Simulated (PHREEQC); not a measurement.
Model water analysis in mmol/kgw, 40 °C, pH 6.33: Na 166; K 0.985; Ca 12.2; Mg 0.872; Cl 125; S(6) 31.3; Alkalinity (meq/kgw) 0.000993; Sr 1.41; Mn(2) 0.289.

Valence states are taken as typed.

Equilibrium calculation in PHREEQC: ion-association model, phreeqc.dat.

### Question
The ionic strength comes out as 0.211 mol/kgw. What activity coefficients do HCO3-, K+, SO4-2, Sr+2, Mg+2 get?

### Answer
HCO3- 0.74, K+ 0.70, SO4-2 0.28, Sr+2 0.31, Mg+2 0.33.

Precipitation was switched off in this run. Saturation is exceeded, for instance for Celestite; the values hold only as long as no solid forms. At this temperature some constants are extrapolated from 25 °C, and those without enthalpy data are left unchanged.
